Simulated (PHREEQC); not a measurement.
Make-up at 20 °C: 97 mmol/kgw NaHS, 180 mmol/kgw NaHCO3 and 0.038 mmol/kgw NaAsO2. Closed to the air; pH follows from the charge balance.

All values are PHREEQC results (ion-association model, wateq4f.dat), not measurements.

| quantity | before | after |
|---|---|---|
| pH | 8.20 | 9.85 |
| ionic strength (mol/kgw) | 0.265 | 0.0972 |
| Na+ (mol/kgw) | 0.262 | 0.0970 |
| HS- (mol/kgw) | 0.0930 | 0.0967 |
| H2S (mol/kgw) | 0.00390 | 0.000104 |
| SI of Orpiment (As2S3) | -5.11 | -6.76 |
| SI of Arsenolite (As2O3) | -22.56 | -19.43 |

What was changed between the two runs?
(A) diluted 100-fold with water
(B) temperature from 20 to 35 °C
(C) NaHCO3 left out
(D) NaHCO3 from 0.18 to 0.162 mol/kgw
(E) NaAsO2 from 3.8e-05 to 0.00038 mol/kgw

C, NaHCO3 left out

No solid was allowed to form.
